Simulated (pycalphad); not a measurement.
Computed with pycalphad from the COST 507 light-alloy database (1999), at 1 atm. These are 1990s assessments: newer ones move some temperatures and phases. Kinetics are ignored, which matters at the lower temperatures.

Q: Which phases does Cr-66 at.% Mn hold at 943 K, with what compositions and amounts?

A: CR3MN5 with 62.5 at.% Mn and SIGMA with 71.6 at.% Mn. The lever rule gives (66 − 62.5)/(71.6 − 62.5) = 0.38 of SIGMA and 0.62 of CR3MN5.

Q: Which phases does Cr-69 at.% Mn hold at 563 K, with what compositions and amounts?

A: CR3MN5 with 62.5 at.% Mn and SIGMA with 71.5 at.% Mn. The lever rule gives (69 − 62.5)/(71.5 − 62.5) = 0.72 of SIGMA and 0.28 of CR3MN5.

Q: Which phases does Cr-73 at.% Mn hold at 1355 K, with what compositions and amounts?

A: bcc with 68.8 at.% Mn and HIGH_SIGMA with 75.6 at.% Mn. The lever rule gives (73 − 68.8)/(75.6 − 68.8) = 0.62 of HIGH_SIGMA and 0.38 of bcc.

Q: Which phases does Cr-42 at.% Mn hold at 753 K, with what compositions and amounts?

A: bcc with 26.6 at.% Mn and CR3MN5 with 62.5 at.% Mn. The lever rule gives (42 − 26.6)/(62.5 − 26.6) = 0.43 of CR3MN5 and 0.57 of bcc.

Database names, with the compositions (at.%) that they take in these runs: HIGH_SIGMA: Mn 75-82 Cr 18-25; SIGMA: Mn 71-81 Cr 19-29; CR3MN5: Mn 62 Cr 38.
